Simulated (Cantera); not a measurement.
Gas-phase reforming

An isothermal, constant-pressure homogeneous reactor starts with 40.0 % CH4, 60.0 % CO2, at 1625 K and 100000 Pa.

Detailed kinetics in Cantera: GRI-Mech 3.0 (53 species, 325 reactions).

| t (s) | x CH4 | x CO2 | x H2O2 | x C2H4 | x CH2O | x CH2CO | x C2H6 |
|---|---|---|---|---|---|---|---|
| 2.00e-6 | 0.400 | 0.600 | <1e-12 | 9.59e-11 | 1.91e-11 | <1e-12 | 7.57e-10 |
| 5.79e-6 | 0.400 | 0.600 | <1e-12 | 3.83e-9 | 2.69e-10 | <1e-12 | 1.91e-8 |
| 1.68e-5 | 0.400 | 0.600 | <1e-12 | 1.14e-7 | 4.75e-9 | <1e-12 | 4.58e-7 |
| 4.85e-5 | 0.400 | 0.600 | <1e-12 | 2.71e-6 | 9.08e-8 | <1e-12 | 9.63e-6 |
| 0.000140 | 0.399 | 0.600 | <1e-12 | 4.14e-5 | 1.19e-6 | 1.76e-11 | 0.000119 |
| 0.000406 | 0.397 | 0.600 | <1e-12 | 0.000349 | 7.19e-6 | 3.82e-10 | 0.000579 |
| 0.00118 | 0.389 | 0.598 | <1e-12 | 0.00238 | 2.07e-5 | 1.01e-8 | 0.00155 |
| 0.00340 | 0.359 | 0.586 | <1e-12 | 0.00879 | 2.36e-5 | 2.97e-7 | 0.00173 |
| 0.00985 | 0.295 | 0.545 | <1e-12 | 0.00824 | 1.58e-5 | 4.10e-6 | 0.000872 |
| 0.0285 | 0.200 | 0.452 | <1e-12 | 0.00404 | 1.00e-5 | 1.93e-5 | 0.000376 |
| 0.0825 | 0.0924 | 0.285 | <1e-12 | 0.00233 | 6.97e-6 | 6.09e-5 | 0.000120 |
| 0.239 | 0.0316 | 0.157 | 1.22e-12 | 0.00170 | 3.46e-6 | 8.27e-5 | 2.26e-5 |
| 0.691 | 0.0216 | 0.110 | <1e-12 | 0.00147 | 1.17e-6 | 4.02e-5 | 8.20e-6 |
| 2.00 | 0.0155 | 0.0732 | <1e-12 | 0.000941 | 3.83e-7 | 1.34e-5 | 3.24e-6 |
x: mole fraction; the columns are a selection and need not sum to one.

Equilibrium at this temperature and pressure: CH4 3.66e-7, CO2 0.0348, H2O2 <1e-12, C2H4 1.47e-12, CH2O 8.19e-8, CH2CO 2.46e-11, C2H6 <1e-12 (gas phase only).
